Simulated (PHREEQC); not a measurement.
Model water analysis in mg/kgw, 20 °C, pH 6.94:

| constituent | mg/kgw |
|---|---|
| Na | 2270 |
| K | 425 |
| Ca | 56.4 |
| Mg | 433 |
| Cl | 5360 |
| S(6) as SO4 | 159 |
| Alkalinity as HCO3 | 0.000884 |
| Sr | 1.96 |

Valence states are taken as typed.

The numbers come from PHREEQC with the Pitzer model, pitzer.dat.

Each row changes one thing in this solution. This is a speciation only: nothing precipitates in the calculation.

```
case                                              MgOH+ (mol/kgw)  HCO3- (mol/kgw)  HSO4- (mol/kgw)  CO2 (mol/kgw)  MgCO3 (mol/kgw)  CO3-2 (mol/kgw)  SI of Celestite (SrSO4)  SI of Gypsum (CaSO4:2H2O)
------------------------------------------------  ---------------  ---------------  ---------------  -------------  ---------------  ---------------  -----------------------  -------------------------
as made                                                   5.68e-8          1.97e-8          4.53e-9        4.08e-9         2.63e-11         2.46e-11                    -1.95                      -2.20
temperature from 20 to 5 °C at the same typed pH          1.39e-8       (withheld)          3.08e-9        3.51e-8         9.28e-11       (withheld)                    -2.01                      -2.16
Alkalinity from 0.000884 to 0.00177 mg/kgw                5.68e-8       (withheld)          4.53e-9     (withheld)         4.56e-11         4.26e-11                    -1.95                      -2.20
Na from 2270 to 1140 mg/kgw                               6.12e-8          1.58e-8          4.69e-9        3.23e-9         2.27e-11         1.88e-11                    -1.89                      -2.14
```

### Question
Fill in the missing entries.

### Answer

- temperature from 20 to 5 °C at the same typed pH, HCO3- (mol/kgw): 1.22e-7
- temperature from 20 to 5 °C at the same typed pH, CO3-2 (mol/kgw): 1.01e-10
- Alkalinity from 0.000884 to 0.00177 mg/kgw, HCO3- (mol/kgw): 3.41e-8
- Alkalinity from 0.000884 to 0.00177 mg/kgw, CO2 (mol/kgw): 7.07e-9

Away from 25 °C the constants follow the database's enthalpies or fits; those with neither stay at their 25 °C values.
